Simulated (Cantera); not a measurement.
A freely propagating, adiabatic, planar premixed flame of 9.51 % C2H4, 19.0 % O2, 71.5 % N2, equivalence ratio 1.5, unburnt at 350 K and 1.80 bar; mixture-averaged transport, grid criteria slope 0.08 and curve 0.16, no radiation.

Computed with Cantera and GRI-Mech 3.0 (53 species, 325 reactions). GRI-Mech 3.0 was tuned for natural gas; its chemistry of ethylene as a main component is partial and can be far from experiment. Burning velocities carry a grid error of a few per cent, more on coarse grids.

**Question.** Predict: laminar burning velocity; thermal thickness; peak x(CH2O); peak x(CO); peak x(CH3).

**Answer.** 
* **laminar burning velocity**: 82.2 cm/s
* **thermal thickness**: 0.156 mm
* **peak x(CH2O)**: 0.00253
* **peak x(CO)**: 0.130
* **peak x(CH3)**: 0.00167
